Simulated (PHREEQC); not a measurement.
PHREEQC input (ion-association model, phreeqc.dat):

```
SOLUTION 1
  temp 55
  units mol/kgw
  pH 7 charge
  Na 0.072
  Si 0.0002
  C(4) 1 CO2(g) 0
END
```

Output (species under 1e-10 mol/kgw left out):

```
Initial solution 1.

-----------------------------Solution composition------------------------------

	Elements           Molality       Moles

	C(4)              8.931e-02   8.931e-02  Equilibrium with CO2(g)
	Na                7.200e-02   7.200e-02
	Si                2.000e-04   2.000e-04

----------------------------Description of solution----------------------------

                                       pH  =   6.787      Charge balance
                                       pe  =   4.000
    Specific Conductance (µS/cm,  55°C)  = 9915
                        Density (g/cm³)  =   0.99000
                               Volume (L)  =   1.01699
                        Activity of water  =   0.997
                 Ionic strength (mol/kgw)  =   7.044e-02
                       Mass of water (kg)  =   1.000e+00
                 Total alkalinity (eq/kg)  =   7.200e-02
                       Total CO2 (mol/kg)  =   8.931e-02
                       Temperature (°C)  =  55.00
                  Electrical balance (eq)  =  -3.054e-15
 Percent error, 100*(Cat-|An|)/(Cat+|An|)  =  -0.00
                               Iterations  =   7
                                  Total H  = 1.110849e+02
                                  Total O  = 5.575746e+01

----------------------------Distribution of species----------------------------

                                               Log       Log       Log    mole V
   Species          Molality    Activity  Molality  Activity     Gamma  cm³/mol

   OH-             5.752e-07   4.470e-07    -6.240    -6.350    -0.109     -3.49
   H+              1.962e-07   1.633e-07    -6.707    -6.787    -0.080      0.00
   H2O             5.551e+01   9.973e-01     1.744    -0.001     0.000     18.28
C(4)          8.931e-02
   HCO3-           7.014e-02   5.610e-02    -1.154    -1.251    -0.097     26.18
   CO2             1.747e-02   1.776e-02    -1.758    -1.751     0.007     35.92
   NaHCO3          1.489e-03   1.513e-03    -2.827    -2.820     0.007      1.80
   NaCO3-          1.247e-04   9.861e-05    -3.904    -4.006    -0.102      0.65
   CO3-2           5.846e-05   2.393e-05    -4.233    -4.621    -0.388     -4.58
   (CO2)2          1.312e-05   1.333e-05    -4.882    -4.875     0.007     71.84
Na            7.200e-02
   Na+             7.039e-02   5.597e-02    -1.153    -1.252    -0.100     -0.09
   NaHCO3          1.489e-03   1.513e-03    -2.827    -2.820     0.007      1.80
   NaCO3-          1.247e-04   9.861e-05    -3.904    -4.006    -0.102      0.65
Si            2.000e-04
   H4SiO4          1.994e-04   2.027e-04    -3.700    -3.693     0.007     50.28
   H3SiO4-         5.559e-07   4.356e-07    -6.255    -6.361    -0.106     28.33

------------------------------Saturation indices-------------------------------

  Phase               SI** log IAP   log K(328 K,   1 atm)

  Chalcedony       -0.46     -3.69   -3.23  SiO2
  CO2(g)           -0.00     -1.75   -1.75  CO2	 Pressure   1.0 atm, phi 0.996
  H2(g)           -21.70    -24.84   -3.14  H2
  H2O(g)           -0.81     -0.00    0.81  H2O
  O2(g)           -30.85    -33.90   -3.05  O2
  Quartz           -0.11     -3.69   -3.58  SiO2
  SiO2(a)          -1.20     -3.69   -2.49  SiO2

**For a gas, SI = log10(fugacity). Fugacity = pressure * phi / 1 atm.
  For ideal gases, phi = 1.
```

Precipitation was switched off in this run. Away from 25 °C the constants follow the database's enthalpies or fits; those with neither stay at their 25 °C values. Rows of some solids may be left out of the saturation table. The pe isn't typed and stays at its default of 4, so the indices of metals, sulfur and redox gases mean little. Solids whose constants lack an enthalpy keep their 25 °C log K in the table.
